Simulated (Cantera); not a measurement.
What does this Cantera script print?

```python
import numpy as np
import cantera as ct

gas = ct.Solution("gri30.yaml")
gas.TPX = 2200, 410000, {'CH4': 1, 'CO2': 0.57, 'H2': 0.36}
inlet = ct.Reservoir(gas, clone=True)

reactor = ct.IdealGasConstPressureReactor(gas, energy="off", clone=False)
exhaust = ct.Reservoir(gas, clone=True)
tau = [1.1, 0.51, 0.23, 0.11, 0.048, 0.022, 0.0099, 0.0045, 0.0021, 0.00094, 0.00043][0]
for a, b in ((inlet, reactor), (reactor, exhaust)):
    ct.MassFlowController(a, b, mdot=lambda t: reactor.mass / tau)
net = ct.ReactorNet([reactor])
show = ['CH4', 'CO2', 'H2', 'CH2', 'H2O2', 'O', 'CH2CO']

rows = []
print(f"{'tau/s':>10s}{'T/K':>9s}" + "".join(f"{s:>11s}" for s in show))
for tau in [1.1, 0.51, 0.23, 0.11, 0.048, 0.022, 0.0099, 0.0045, 0.0021, 0.00094, 0.00043]:
    net.initial_time = 0.0
    net.advance(30 * tau)
    before = gas.X
    net.advance(40 * tau)
    drift = np.max(np.abs(gas.X - before) / (gas.X + 1e-9))
    rows.append([gas.T, *gas[show].X, drift])
    print(f"{tau:10.3e}{gas.T:9.1f}" + "".join(f"{x:11.3e}" for x in gas[show].X))
```

It prints:

```
     tau/s      T/K        CH4        CO2         H2        CH2       H2O2          O      CH2CO
 1.100e+00   2200.0  2.752e-03  4.956e-05  6.080e-01  9.780e-07  1.131e-15  3.255e-10  1.426e-06
 5.100e-01   2200.0  3.049e-03  1.052e-04  6.073e-01  1.088e-06  5.064e-15  6.842e-10  1.748e-06
 2.300e-01   2200.0  3.627e-03  2.282e-04  6.059e-01  1.302e-06  2.369e-14  1.472e-09  2.426e-06
 1.100e-01   2200.0  4.541e-03  4.615e-04  6.033e-01  1.645e-06  9.596e-14  2.945e-09  3.636e-06
 4.800e-02   2200.0  6.190e-03  9.883e-04  5.980e-01  2.276e-06  4.320e-13  6.174e-09  6.223e-06
 2.200e-02   2200.0  8.545e-03  1.934e-03  5.893e-01  3.201e-06  1.602e-12  1.164e-08  1.074e-05
 9.900e-03   2200.0  1.203e-02  3.630e-03  5.751e-01  4.608e-06  5.308e-12  2.041e-08  1.891e-05
 4.500e-03   2200.0  1.690e-02  6.389e-03  5.549e-01  6.608e-06  1.465e-11  3.217e-08  3.232e-05
 2.100e-03   2200.0  2.350e-02  1.064e-02  5.297e-01  9.268e-06  3.299e-11  4.531e-08  5.171e-05
 9.400e-04   2200.0  3.342e-02  1.806e-02  4.993e-01  1.293e-05  6.382e-11  5.867e-08  7.814e-05
 4.300e-04   2200.0  4.774e-02  3.082e-02  4.703e-01  1.724e-05  9.730e-11  6.814e-08  1.037e-04
```

Computed with Cantera and GRI-Mech 3.0 (53 species, 325 reactions). GRI-Mech 3.0 stops at C3 and has no aromatics, soot or wall deposition, so with more carbon than oxygen in the feed, carbon stays in small species such as C2H2 where larger ones or solid carbon would form.
